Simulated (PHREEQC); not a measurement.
Consider water at 25 °C with 0.0012 mol BaCl2, 9.2e-05 mol Na2SO4 and 0.0042 mol NaCl per kg of water. Closed to the air; pH follows from the charge balance.

Computed with PHREEQC (ion-association model, phreeqc.dat).

Question: The ionic strength comes out as 0.00799 mol/kgw. What activity coefficients do SO4-2, Ba+2, Cl-, NaSO4-, Na+ get?

Answer: SO4-2 0.69, Ba+2 0.69, Cl- 0.91, NaSO4- 0.91, Na+ 0.91.

Precipitation was switched off in this run. Saturation is exceeded, for instance for Barite; the values hold only as long as no solid forms.
